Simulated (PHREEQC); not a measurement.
Dissolve 0.0054 mol/kgw FeSO4, 2.1e-05 mol/kgw H3AsO4, 0.0071 mol/kgw NaF and 0.45 mol/kgw NaCl at 25 °C. Closed to the air; pH follows from the charge balance.

Equilibrium calculation in PHREEQC: ion-association model, wateq4f.dat.

Give the saturation index SI = log(IAP/K) of Mirabilite (Na2SO4:10H2O), Melanterite (FeSO4:7H2O), Halite (NaCl), before anything precipitates. Which could form?

Mirabilite -3.07; Melanterite -3.91; Halite -2.61. All of them are undersaturated. (pH 5.50.)

Fluoro complexes past AlF4- and FeF3 are missing from the database.
